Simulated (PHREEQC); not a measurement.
Part of a PHREEQC output (ion-association model, wateq4f.dat) (species under 1e-09 mol/kgw left out):

```
Initial solution 1.

-----------------------------Solution composition------------------------------

	Elements           Molality       Moles

	Cl                2.200e-02   2.200e-02
	Cu(2)             2.200e-04   2.200e-04
	N(5)              1.014e-02   1.014e-02
	Pb                1.100e-02   1.100e-02

----------------------------Description of solution----------------------------

                                       pH  =   2.075      Charge balance
                                       pe  =   4.000
                        Activity of water  =   0.999
                 Ionic strength (mol/kgw)  =   3.645e-02
                       Mass of water (kg)  =   1.000e+00
                 Total alkalinity (eq/kg)  =  -9.700e-03
                       Temperature (°C)  =  25.00
                  Electrical balance (eq)  =  -5.484e-18
 Percent error, 100*(Cat-|An|)/(Cat+|An|)  =  -0.00
                               Iterations  =  10
                                  Total H  = 1.110221e+02
                                  Total O  = 5.553664e+01

----------------------------Distribution of species----------------------------

                                               Log       Log       Log    mole V
   Species          Molality    Activity  Molality  Activity     Gamma  cm³/mol

   H+              9.700e-03   8.405e-03    -2.013    -2.075    -0.062      0.00
   H2O             5.551e+01   9.992e-01     1.744    -0.000     0.000     18.07
Cl            2.200e-02
   Cl-             1.904e-02   1.587e-02    -1.720    -1.800    -0.079     (0)
   PbCl+           2.830e-03   2.374e-03    -2.548    -2.624    -0.076     (0)
   PbCl2           5.920e-05   5.970e-05    -4.228    -4.224     0.004     (0)
   CuCl+           5.704e-06   4.768e-06    -5.244    -5.322    -0.078     (0)
   PbCl3-          8.966e-07   7.523e-07    -6.047    -6.124    -0.076     (0)
   CuCl2           4.029e-08   4.063e-08    -7.395    -7.391     0.004     (0)
   PbCl4-2         1.152e-08   5.713e-09    -7.938    -8.243    -0.305     (0)
Cu(2)         2.200e-04
   Cu+2            2.143e-04   1.117e-04    -3.669    -3.952    -0.283     (0)
   CuCl+           5.704e-06   4.768e-06    -5.244    -5.322    -0.078     (0)
   CuCl2           4.029e-08   4.063e-08    -7.395    -7.391     0.004     (0)
N(5)          1.014e-02
   NO3-            9.613e-03   7.959e-03    -2.017    -2.099    -0.082     (0)
   PbNO3+          5.274e-04   4.425e-04    -3.278    -3.354    -0.076     (0)
Pb            1.100e-02
   Pb+2            7.583e-03   3.759e-03    -2.120    -2.425    -0.305     (0)
   PbCl+           2.830e-03   2.374e-03    -2.548    -2.624    -0.076     (0)
   PbNO3+          5.274e-04   4.425e-04    -3.278    -3.354    -0.076     (0)
   PbCl2           5.920e-05   5.970e-05    -4.228    -4.224     0.004     (0)
   PbCl3-          8.966e-07   7.523e-07    -6.047    -6.124    -0.076     (0)
   PbCl4-2         1.152e-08   5.713e-09    -7.938    -8.243    -0.305     (0)
   PbOH+           1.038e-08   8.713e-09    -7.984    -8.060    -0.076     (0)
   Pb2OH+3         3.556e-09   7.333e-10    -8.449    -9.135    -0.686     (0)

------------------------------Saturation indices-------------------------------

  Phase               SI** log IAP   log K(298 K,   1 atm)

  Atacamite       -10.82     -3.48    7.34  Cu2(OH)3Cl
  Cotunnite        -1.25     -6.02   -4.77  PbCl2
  Cu(OH)2          -8.44      0.20    8.64  Cu(OH)2
  Cu2(OH)3NO3     -13.02     -3.78    9.24  Cu2(OH)3NO3
  H2(g)           -12.15    -15.30   -3.15  H2
  H2O(g)           -1.51     -0.00    1.51  H2O
  Litharge        -10.99      1.73   12.72  PbO
  Massicot        -11.18      1.73   12.91  PbO
  Melanothallite  -11.28     -7.55    3.73  CuCl2
  Minium          -56.36     17.33   73.69  Pb3O4
  O2(g)           -58.89    -61.78   -2.89  O2
  Pb(OH)2          -6.42      1.73    8.15  Pb(OH)2
  Pb2O(OH)2       -22.75      3.45   26.20  PbO:Pb(OH)2
  Pb2O3           -45.44     15.60   61.04  Pb2O3
  PbMetal         -14.69    -10.42    4.27  Pb
  PbO:0.3H2O      -11.25      1.73   12.98  PbO:0.33H2O
  Plattnerite     -35.42     13.88   49.30  PbO2
  Tenorite         -7.42      0.20    7.62  CuO

**For a gas, SI = log10(fugacity). Fugacity = pressure * phi / 1 atm.
  For ideal gases, phi = 1.
```

### Question
What share of the Cu does its main species hold, and what mean charge does dissolved Cu carry?

### Answer
Cu+2 holds 97 % of the Cu; over all its species the charge per Cu is 1.97.

No solid was allowed to form. Rows of some solids may be left out of the saturation table. The pe isn't typed and stays at its default of 4, so the indices of metals, sulfur and redox gases mean little.
